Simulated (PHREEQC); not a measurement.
Part of a PHREEQC output (ion-association model, wateq4f.dat) (species under 1e-09 mol/kgw left out):

```
Initial solution 1.

-----------------------------Solution composition------------------------------

	Elements           Molality       Moles

	Ca                5.300e-05   5.300e-05
	K                 4.000e-03   4.000e-03
	Ni                1.500e-02   1.500e-02
	P                 2.000e-03   2.000e-03
	S(6)              1.505e-02   1.505e-02

----------------------------Description of solution----------------------------

                                       pH  =   8.123      Charge balance
                                       pe  =   4.000
                        Activity of water  =   0.999
                 Ionic strength (mol/kgw)  =   4.746e-02
                       Mass of water (kg)  =   1.000e+00
                 Total alkalinity (eq/kg)  =   2.000e-03
                       Temperature (°C)  =  25.00
                  Electrical balance (eq)  =   4.146e-15
 Percent error, 100*(Cat-|An|)/(Cat+|An|)  =   0.00
                               Iterations  =   9
                                  Total H  = 1.110147e+02
                                  Total O  = 5.557455e+01

----------------------------Distribution of species----------------------------

                                               Log       Log       Log    mole V
   Species          Molality    Activity  Molality  Activity     Gamma  cm³/mol

   OH-             1.629e-06   1.328e-06    -5.788    -5.877    -0.089     (0)
   H+              8.805e-09   7.536e-09    -8.055    -8.123    -0.068      0.00
   H2O             5.551e+01   9.995e-01     1.744    -0.000     0.000     18.07
Ca            5.300e-05
   Ca+2            2.984e-05   1.430e-05    -4.525    -4.845    -0.319     (0)
   CaSO4           1.375e-05   1.390e-05    -4.862    -4.857     0.005     (0)
   CaHPO4          6.774e-06   6.849e-06    -5.169    -5.164     0.005     (0)
   CaPO4-          2.586e-06   2.150e-06    -5.587    -5.668    -0.080     (0)
   CaH2PO4+        4.666e-08   3.879e-08    -7.331    -7.411    -0.080     (0)
K             4.000e-03
   K+              3.864e-03   3.154e-03    -2.413    -2.501    -0.088     (0)
   KSO4-           1.299e-04   1.080e-04    -3.886    -3.967    -0.080     (0)
   KHPO4-          6.461e-06   5.373e-06    -5.190    -5.270    -0.080     (0)
Ni            1.500e-02
   Ni+2            1.038e-02   4.790e-03    -1.984    -2.320    -0.336     (0)
   NiSO4           4.502e-03   4.552e-03    -2.347    -2.342     0.005     (0)
   NiOH+           1.064e-04   8.768e-05    -3.973    -4.057    -0.084     (0)
   Ni(OH)2         8.333e-06   8.424e-06    -5.079    -5.074     0.005     (0)
   Ni(SO4)2-2      2.582e-06   1.191e-06    -5.588    -5.924    -0.336     (0)
   Ni(OH)3-        1.356e-08   1.117e-08    -7.868    -7.952    -0.084     (0)
P             2.000e-03
   HPO4-2          1.856e-03   8.736e-04    -2.731    -3.059    -0.327     (0)
   H2PO4-          1.275e-04   1.060e-04    -3.894    -3.975    -0.080     (0)
   CaHPO4          6.774e-06   6.849e-06    -5.169    -5.164     0.005     (0)
   KHPO4-          6.461e-06   5.373e-06    -5.190    -5.270    -0.080     (0)
   CaPO4-          2.586e-06   2.150e-06    -5.587    -5.668    -0.080     (0)
   PO4-3           2.849e-07   5.226e-08    -6.545    -7.282    -0.736     (0)
   CaH2PO4+        4.666e-08   3.879e-08    -7.331    -7.411    -0.080     (0)
S(6)          1.505e-02
   SO4-2           1.040e-02   4.874e-03    -1.983    -2.312    -0.329     (0)
   NiSO4           4.502e-03   4.552e-03    -2.347    -2.342     0.005     (0)
   KSO4-           1.299e-04   1.080e-04    -3.886    -3.967    -0.080     (0)
   CaSO4           1.375e-05   1.390e-05    -4.862    -4.857     0.005     (0)
   Ni(SO4)2-2      2.582e-06   1.191e-06    -5.588    -5.924    -0.336     (0)
   HSO4-           4.334e-09   3.571e-09    -8.363    -8.447    -0.084     (0)

------------------------------Saturation indices-------------------------------

  Phase               SI** log IAP   log K(298 K,   1 atm)

  Bunsenite         1.48     13.93   12.45  NiO
  Gypsum           -2.58     -7.16   -4.58  CaSO4:2H2O
  H2(g)           -24.25    -27.40   -3.15  H2
  H2O(g)           -1.51     -0.00    1.51  H2O
  Hydroxyapatite    2.51     -0.91   -3.42  Ca5(PO4)3OH
  Morenosite       -2.27     -4.63   -2.36  NiSO4:7H2O
  Ni(OH)2           3.13     13.93   10.80  Ni(OH)2
  Ni3(PO4)2         9.78    -21.52  -31.30  Ni3(PO4)2
  Ni4(OH)6SO4       5.14     37.14   32.00  Ni4(OH)6SO4
  O2(g)           -34.70    -37.59   -2.89  O2
  Portlandite     -11.40     11.40   22.80  Ca(OH)2
  Retgersite       -2.59     -4.63   -2.04  NiSO4:6H2O

**For a gas, SI = log10(fugacity). Fugacity = pressure * phi / 1 atm.
  For ideal gases, phi = 1.
```

### Question
What share of the Ca does its main species hold, and what mean charge does dissolved Ca carry?

### Answer
Ca+2 holds 56 % of the Ca; over all its species the charge per Ca is 1.08.

Precipitation was switched off in this run. Examples of supersaturated solids here: Ni3(PO4)2, Ni(OH)2. Others may be too. Species that the database lacks are ignored. H3PO4, which wateq4f.dat lacks, is added to it with the constant of phreeqc.dat. The database has no phosphate complexes of Ni. Rows of some solids may be left out of the saturation table. The pe isn't typed and stays at its default of 4, so the indices of metals, sulfur and redox gases mean little.
